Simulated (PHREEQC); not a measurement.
Predominance of Mn at 25 °C: total Mn 1e-06 mol/kgw, in an inert sodium salt; pH is set by adding NaOH or an inert acid, and the ionic strength runs from 0.010 to 0.54 mol/kgw over the map. No CO2 enters from the air. The second axis is log10 of total C(4) in mol/kgw; Mn is present as Mn(2), closed to oxygen. The run lets Rhodochrosite, Pyrochroite precipitate or redissolve, and no other solid.  Each point names the form that holds most of the Mn.

All values are PHREEQC results (ion-association model, wateq4f.dat), not measurements.

```
log total C(4) | pH from 1 to 13 in steps of 0.75
    -1 | 1  1  1  1  1  1  1  5  5  3  3  3  3  3  3  2  2
  -1.5 | 1  1  1  1  1  1  1  1  1  3  3  3  3  3  3  2  2
    -2 | 1  1  1  1  1  1  1  1  1  1  3  3  3  3  3  2  2
  -2.5 | 1  1  1  1  1  1  1  1  1  1  3  3  3  3  3  2  2
    -3 | 1  1  1  1  1  1  1  1  1  1  1  3  3  3  3  2  2
  -3.5 | 1  1  1  1  1  1  1  1  1  1  1  3  3  3  2  2  2
    -4 | 1  1  1  1  1  1  1  1  1  1  1  1  3  3  2  2  2
  -4.5 | 1  1  1  1  1  1  1  1  1  1  1  1  1  4  2  2  2
    -5 | 1  1  1  1  1  1  1  1  1  1  1  1  1  4  2  2  2
  -5.5 | 1  1  1  1  1  1  1  1  1  1  1  1  1  4  2  2  2
    -6 | 1  1  1  1  1  1  1  1  1  1  1  1  1  4  2  2  2
  -6.5 | 1  1  1  1  1  1  1  1  1  1  1  1  1  4  2  2  2
    -7 | 1  1  1  1  1  1  1  1  1  1  1  1  1  4  2  2  2
```

Key: 1 = Mn+2, 2 = Pyrochroite (solid), 3 = MnCO3 (aq), 4 = MnOH+, 5 = MnHCO3+.

Phases and species missing from the database can't appear, and slow reactions may keep a real system off this map.
